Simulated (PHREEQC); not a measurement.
Model water analysis in mmol/kgw, 25 °C, pH 7.35, pe 1.7:

```json
[
 {"constituent": "Na", "mmol/kgw": "461"},
 {"constituent": "K", "mmol/kgw": "11.6"},
 {"constituent": "Ca", "mmol/kgw": "38.4"},
 {"constituent": "Mg", "mmol/kgw": "45.7"},
 {"constituent": "Cl", "mmol/kgw": "467"},
 {"constituent": "S(6)", "mmol/kgw": "90.7"},
 {"constituent": "Alkalinity (meq/kgw)", "mmol/kgw": "0.16"},
 {"constituent": "Ba", "mmol/kgw": "0.02"},
 {"constituent": "Sr", "mmol/kgw": "0.58"}
]
```

Valence states are taken as typed.

Equilibrium calculation in PHREEQC: ion-association model, wateq4f.dat.

This is a speciation only: nothing precipitates in the calculation.

Problem. Predict the ionic strength.

Solution. ionic strength 0.681 mol/kgw.

Problem. In which forms is Ca present?

Solution. Ca+2 74 %, CaSO4 26 % of the Ca.

Saturation is exceeded, for instance for Barite, Celestite; the values hold only as long as no solid forms.
